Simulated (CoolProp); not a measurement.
The fluid at 293.15 K and 15 MPa is throttled through a valve to 0.948 MPa with no heat exchange. The same conditions are run with several fluids, on thermodynamics alone (safety and materials aside).

Model: reference Helmholtz-energy equation of state of each fluid (R1234ze(E): Thol 2016; hydrogen chloride: Thol 2018; tetradecamethylhexasiloxane (MD4M): Thol 2019; R21: Platzer 1990; n-heptane: Span 2003), in CoolProp. The equations of Platzer and Polt are older, rougher fits.

```
fluid                               temperature change (K)                       final phase  final density (kg/m³)
----------------------------------  ----------------------  --------------------------------  ---------------------
R1234ze(E)                                            +2.7                            liquid                   1170
hydrogen chloride                                    -53.9  two-phase, vapour fraction 0.264                   71.8
tetradecamethylhexasiloxane (MD4M)                    +6.4                            liquid                    886
R21                                                   +5.1                            liquid                   1370
n-heptane                                             +6.0                            liquid                    680
```
